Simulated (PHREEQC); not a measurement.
PHREEQC input (ion-association model, phreeqc.dat):

```
SOLUTION 1
  temp 25
  units mol/kgw
  pH 7 charge
  F 0.9128
  N(-3) 0.2414
  Si 0.12
  Cl 4.9e-05
  C(4) 0.0074
  Na 0.0074
END
```

Output:

```
Initial solution 1.

-----------------------------Solution composition------------------------------

	Elements           Molality       Moles

	C(4)              7.400e-03   7.400e-03
	Cl                4.900e-05   4.900e-05
	F                 9.128e-01   9.128e-01
	N(-3)             2.414e-01   2.414e-01
	Na                7.400e-03   7.400e-03
	Si                1.200e-01   1.200e-01

----------------------------Description of solution----------------------------

                                       pH  =   1.927      Charge balance
                                       pe  =   4.000
    Specific Conductance (µS/cm,  25°C)  = 18024
                        Density (g/cm³)  =   1.01038
                               Volume (L)  =   1.01521
                        Activity of water  =   0.990
                 Ionic strength (mol/kgw)  =   3.841e-01
                       Mass of water (kg)  =   1.000e+00
                 Total alkalinity (eq/kg)  =  -6.640e-01
                       Total CO2 (mol/kg)  =   7.400e-03
                       Temperature (°C)  =  25.00
                  Electrical balance (eq)  =  -7.586e-14
 Percent error, 100*(Cat-|An|)/(Cat+|An|)  =  -0.00
                               Iterations  =  12
                                  Total H  = 1.121621e+02
                                  Total O  = 5.552102e+01

----------------------------Distribution of species----------------------------

                                               Log       Log       Log    mole V
   Species          Molality    Activity  Molality  Activity     Gamma  cm³/mol

   H+              1.531e-02   1.184e-02    -1.815    -1.927    -0.112      0.00
   OH-             1.295e-12   8.464e-13   -11.888   -12.072    -0.185     -3.13
   H2O             5.551e+01   9.902e-01     1.744    -0.004     0.000     18.07
C(4)          7.400e-03
   CO2             7.397e-03   8.081e-03    -2.131    -2.093     0.038     34.43
   (CO2)2          1.097e-06   1.199e-06    -5.960    -5.921     0.038     68.87
   HCO3-           4.251e-07   3.006e-07    -6.372    -6.522    -0.151     26.12
   NaHCO3          8.241e-10   9.003e-10    -9.084    -9.046     0.038      1.80
   CO3-2           4.763e-15   1.190e-15   -14.322   -14.924    -0.602     -2.87
   NaCO3-          1.616e-16   1.181e-16   -15.792   -15.928    -0.136      1.33
Cl            4.900e-05
   Cl-             4.900e-05   3.273e-05    -4.310    -4.485    -0.175     18.61
F             9.128e-01
   HF              1.597e-01   1.745e-01    -0.797    -0.758     0.038     12.50
   SiF6-2          1.200e-01   2.835e-02    -0.921    -1.547    -0.627     44.79
   F-              1.503e-02   9.826e-03    -1.823    -2.008    -0.185     -0.76
   HF2-            9.006e-03   6.579e-03    -2.045    -2.182    -0.136     22.62
   NaF             2.757e-05   3.012e-05    -4.560    -4.521     0.038      7.26
H(0)          1.817e-15
   H2              9.087e-16   9.928e-16   -15.042   -15.003     0.038     28.61
N(-3)         2.414e-01
   NH4+            2.414e-01   1.490e-01    -0.617    -0.827    -0.209     18.34
   NH3             6.565e-09   7.172e-09    -8.183    -8.144     0.038     24.42
Na            7.400e-03
   Na+             7.372e-03   5.326e-03    -2.132    -2.274    -0.141     -0.73
   NaF             2.757e-05   3.012e-05    -4.560    -4.521     0.038      7.26
   NaHCO3          8.241e-10   9.003e-10    -9.084    -9.046     0.038      1.80
   NaCO3-          1.616e-16   1.181e-16   -15.792   -15.928    -0.136      1.33
   NaOH            4.127e-25   4.508e-25   -24.384   -24.346     0.038     (0)
O(0)          0.000e+00
   O2              0.000e+00   0.000e+00   -62.421   -62.382     0.038     30.40
Si            1.200e-01
   SiF6-2          1.200e-01   2.835e-02    -0.921    -1.547    -0.627     44.79
   H4SiO4          9.317e-13   1.018e-12   -12.031   -11.992     0.038     52.08
   H3SiO4-         1.893e-20   1.267e-20   -19.723   -19.897    -0.174     28.53
   H2SiO4-2        2.913e-31   7.280e-32   -30.536   -31.138    -0.602     (0)

------------------------------Saturation indices-------------------------------

  Phase               SI** log IAP   log K(298 K,   1 atm)

  Chalcedony       -8.43    -11.98   -3.55  SiO2
  CO2(g)           -0.62     -2.09   -1.47  CO2
  H2(g)           -11.90    -15.00   -3.10  H2
  H2O(g)           -1.51     -0.00    1.50  H2O
  Halite           -8.33     -6.76    1.57  NaCl
  NH3(g)           -9.94     -8.14    1.80  NH3
  O2(g)           -59.49    -62.38   -2.89  O2
  Quartz           -8.00    -11.98   -3.98  SiO2
  SiO2(a)          -9.27    -11.98   -2.71  SiO2

**For a gas, SI = log10(fugacity). Fugacity = pressure * phi / 1 atm.
  For ideal gases, phi = 1.
```

Precipitation was switched off in this run. Species that the database lacks are ignored. SiF6-2 is the database's only silicon fluoride. Rows of some solids may be left out of the saturation table. The pe isn't typed and stays at its default of 4, so the indices of metals, sulfur and redox gases mean little. The printed conductance leaves out ions that have no diffusion coefficient in the database.
